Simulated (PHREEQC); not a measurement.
TMAH is added in steps, without added water, to 1 kg of water holding 0.005 mol KH2PO4, 3.1e-05 mol Na2B4O7 and 0.0074 mol KCl, at 20 °C. O2 is buffered at 0.21 atm. The system is closed to CO2. No solid was allowed to form.

Base run: PHREEQC, ion-association model, phreeqc.dat. Each further column changes one thing. The table gives pH.

| TMAH added (mol) | base | 0.0017 mol/kgw (NH4)2SO4 added | temperature from 20 to 35 °C | solids may form |
|---|---|---|---|---|
| 0 | 5.23 | 5.22 | 5.20 | 5.23 |
| 0.0006469 | 6.28 | 6.26 | 6.24 | 6.28 |
| 0.001294 | 6.63 | 6.61 | 6.59 | 6.63 |
| 0.001941 | 6.88 | 6.86 | 6.84 | 6.88 |
| 0.002587 | 7.10 | 7.08 | 7.06 | 7.10 |
| 0.003234 | 7.33 | 7.30 | 7.29 | 7.33 |
| 0.003666 | 7.50 | 7.47 | 7.46 | 7.50 |
| 0.004313 | 7.87 | 7.81 | 7.83 | 7.87 |
| 0.004959 | 9.07 | 8.34 | 8.94 | 9.07 |
| 0.005606 | 10.66 | 8.88 | 10.26 | 10.66 |
| 0.006253 | 11.00 | 9.25 | 10.60 | 11.00 |
| 0.0069 | 11.19 | 9.56 | 10.79 | 11.19 |

(CH3)4N+ isn't in the database: it is added as a free cation with an ion size of 4 Å. Solids allowed in the column 'solids may form': Halite, Sylvite.
